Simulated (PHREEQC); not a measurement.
PHREEQC input (ion-association model, wateq4f.dat):

```
SOLUTION 1
  temp 85
  units mg/L
  pH 1.87
  pe 9.2
  Na 99.2
  K 679
  Ca 325
  Mg 30.3
  Cl 371
  S(6) 2820 as SO4
  Ba 1.63
  Al 14.2
END
```

Output (species under 1e-10 mol/kgw left out):

```
Initial solution 1.

-----------------------------Solution composition------------------------------

	Elements           Molality       Moles

	Al                5.286e-04   5.286e-04
	Ba                1.192e-05   1.192e-05
	Ca                8.144e-03   8.144e-03
	Cl                1.051e-02   1.051e-02
	K                 1.744e-02   1.744e-02
	Mg                1.252e-03   1.252e-03
	Na                4.334e-03   4.334e-03
	S(6)              2.948e-02   2.948e-02

----------------------------Description of solution----------------------------

                                       pH  =   1.870
                                       pe  =   9.200
                        Activity of water  =   0.999
                 Ionic strength (mol/kgw)  =   6.013e-02
                       Mass of water (kg)  =   1.000e+00
                 Total alkalinity (eq/kg)  =  -3.600e-02
                       Temperature (°C)  =  85.00
                  Electrical balance (eq)  =   8.694e-03
 Percent error, 100*(Cat-|An|)/(Cat+|An|)  =   9.22
                               Iterations  =   8
                                  Total H  = 1.110484e+02
                                  Total O  = 5.562415e+01

----------------------------Distribution of species----------------------------

                                               Log       Log       Log    mole V
   Species          Molality    Activity  Molality  Activity     Gamma  cm³/mol

   H+              1.626e-02   1.349e-02    -1.789    -1.870    -0.081      0.00
   H2O             5.551e+01   9.986e-01     1.744    -0.001     0.000     18.60
Al            5.286e-04
   AlSO4+          3.793e-04   2.991e-04    -3.421    -3.524    -0.103     (0)
   Al+3            1.089e-04   2.030e-05    -3.963    -4.692    -0.730     (0)
   Al(SO4)2-       3.688e-05   2.908e-05    -4.433    -4.536    -0.103     (0)
   AlHSO4+2        2.297e-06   8.862e-07    -5.639    -6.052    -0.414     (0)
   AlOH+2          1.188e-06   4.826e-07    -5.925    -6.316    -0.391     (0)
   Al(OH)2+        1.422e-08   1.135e-08    -7.847    -7.945    -0.098     (0)
Ba            1.192e-05
   Ba+2            8.058e-06   3.205e-06    -5.094    -5.494    -0.400     (0)
   BaSO4           3.862e-06   3.916e-06    -5.413    -5.407     0.006     (0)
Ca            8.144e-03
   Ca+2            5.796e-03   2.358e-03    -2.237    -2.627    -0.391     (0)
   CaSO4           1.804e-03   1.829e-03    -2.744    -2.738     0.006     (0)
   CaHSO4+         5.445e-04   4.291e-04    -3.264    -3.367    -0.103     (0)
Cl            1.051e-02
   Cl-             1.051e-02   8.180e-03    -1.978    -2.087    -0.109     (0)
K             1.744e-02
   K+              1.677e-02   1.305e-02    -1.775    -1.884    -0.109     (0)
   KSO4-           6.696e-04   5.346e-04    -3.174    -3.272    -0.098     (0)
Mg            1.252e-03
   Mg+2            6.742e-04   2.830e-04    -3.171    -3.548    -0.377     (0)
   MgSO4           5.776e-04   5.856e-04    -3.238    -3.232     0.006     (0)
Na            4.334e-03
   Na+             4.263e-03   3.372e-03    -2.370    -2.472    -0.102     (0)
   NaSO4-          7.085e-05   5.656e-05    -4.150    -4.247    -0.098     (0)
S(6)          2.948e-02
   HSO4-           1.919e-02   1.514e-02    -1.717    -1.820    -0.103     (0)
   SO4-2           6.165e-03   2.438e-03    -2.210    -2.613    -0.403     (0)
   CaSO4           1.804e-03   1.829e-03    -2.744    -2.738     0.006     (0)
   KSO4-           6.696e-04   5.346e-04    -3.174    -3.272    -0.098     (0)
   MgSO4           5.776e-04   5.856e-04    -3.238    -3.232     0.006     (0)
   CaHSO4+         5.445e-04   4.291e-04    -3.264    -3.367    -0.103     (0)
   AlSO4+          3.793e-04   2.991e-04    -3.421    -3.524    -0.103     (0)
   NaSO4-          7.085e-05   5.656e-05    -4.150    -4.247    -0.098     (0)
   Al(SO4)2-       3.688e-05   2.908e-05    -4.433    -4.536    -0.103     (0)
   BaSO4           3.862e-06   3.916e-06    -5.413    -5.407     0.006     (0)
   AlHSO4+2        2.297e-06   8.862e-07    -5.639    -6.052    -0.414     (0)

------------------------------Saturation indices-------------------------------

  Phase               SI** log IAP   log K(358 K,   1 atm)

  Al(OH)3(a)       -6.63      0.92    7.55  Al(OH)3
  AlumK            -7.53    -11.81   -4.28  KAl(SO4)2:12H2O
  Alunite          -2.40     -9.97   -7.57  KAl3(SO4)2(OH)6
  Barite            1.42     -8.11   -9.52  BaSO4
  Basaluminite    -25.39     -2.69   22.70  Al4(OH)10SO4
  Boehmite         -4.21      0.92    5.12  AlOOH
  Brucite         -13.32      0.19   13.51  Mg(OH)2
  Diaspore         -2.93      0.92    3.85  AlOOH
  Epsomite         -4.37     -6.17   -1.79  MgSO4:7H2O
  Gibbsite         -4.39      0.92    5.31  Al(OH)3
  Gypsum           -0.48     -5.24   -4.77  CaSO4:2H2O
  H2(g)           -22.14    -25.51   -3.37  H2
  H2O(g)           -0.22     -0.00    0.22  H2O
  Halite           -6.25     -4.56    1.69  NaCl
  Jurbanite        -2.21     -5.44   -3.23  AlOHSO4
  Mirabilite       -8.78     -7.56    1.22  Na2SO4:10H2O
  O2(g)           -22.14    -25.25   -3.11  O2
  Portlandite     -17.88      1.11   18.99  Ca(OH)2
  Thenardite       -7.31     -7.56   -0.25  Na2SO4

**For a gas, SI = log10(fugacity). Fugacity = pressure * phi / 1 atm.
  For ideal gases, phi = 1.
```

Precipitation was switched off in this run. Examples of supersaturated solids here: Barite. Others may be too. Species that the database lacks are ignored. Away from 25 °C the constants follow the database's enthalpies or fits; those with neither stay at their 25 °C values. Rows of some solids may be left out of the saturation table. Solids whose constants lack an enthalpy keep their 25 °C log K in the table.
